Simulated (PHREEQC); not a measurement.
A made-up water analysis in mg/L, 20 °C, pH 6.3, pe 0.8:

```
constituent         mg/L
------------------  ----
Na                  2820
K                    573
Ca                  5.03
Mg                  94.1
Cl                  3510
S(6) as SO4         2130
Alkalinity as HCO3   262
Si as SiO2          8.28
Fe(2)               58.7
Zn                   135
Ba                  2.75
```

Cl is adjusted to close the charge balance.
Valence states are taken as typed.

All values are PHREEQC results (ion-association model, wateq4f.dat), not measurements.

Question: The ionic strength comes out as 0.167 mol/kgw. What activity coefficients do Ba+2, NaSO4-, HCO3-, Na+, ZnHCO3+ get?

Answer: Ba+2 0.32, NaSO4- 0.76, HCO3- 0.76, Na+ 0.76, ZnHCO3+ 0.76.

No solid was allowed to form. Examples of supersaturated solids here: Barite, Siderite. Others may be too. Complexes and solids missing from the database can't appear.
